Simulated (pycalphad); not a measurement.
Freezing of Zr-Si alloys with rising Si

All values are pycalphad results on the COST 507 light-alloy database (1999) (1 atm), not direct measurements. These are 1990s assessments: newer ones move some temperatures and phases. Phase fractions are per mole of atoms.

Scheil-Gulliver runs (no diffusion in the solid, steps of 4 K) beside full equilibrium.

| alloy | liquidus (K) | Scheil, half solid (K) | Scheil, 80 % solid (K) | Scheil, invariant end (K) | liquid left at that end | equilibrium solidus (K) |
|---|---|---|---|---|---|---|
| Zr-18.83Si (at.%) | 2180 | at the invariant end | at the invariant end | 1814 | 0.54 | 1814 |
| Zr-56.47Si (at.%) | 2461 | 2391 | 1924 | 1635 | 0.12 | 1900 |
| Zr-75.3Si (at.%) | 2142 | 1672 | at the invariant end | 1635 | 0.48 | 1635 |
